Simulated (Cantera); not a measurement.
Feed: 1 mol CHF3, 0.092 mol H2, at 1075 K and 0.0180 bar.

Method: chemical equilibrium by Gibbs-energy minimisation in Cantera with the NASA 1993 tables (ideal gas, pure condensed phases). Candidate condensed phases: C, C6H6, C7H8, C8H18; 95 gas species. Gases not in the tables: C2F6 and larger saturated fluorocarbons. Kinetics and transport are ignored.

Base state: HF 0.723, CF4 0.277 (mole fractions); condensed: C(graphite).

**Question.** What changes in the equilibrium state with this change: temperature from 1075 K to 1875 K?

**Answer.** 
```csv
species,before,after
HF,0.723,0.715
CF4,0.277,0.265
CF2,2.27e-8,0.0142
F,1.29e-9,0.00463
CF3,2.41e-8,0.00119
CF,<1e-9,1.11e-5
"C(graphite), mol",0.546,0.536
```
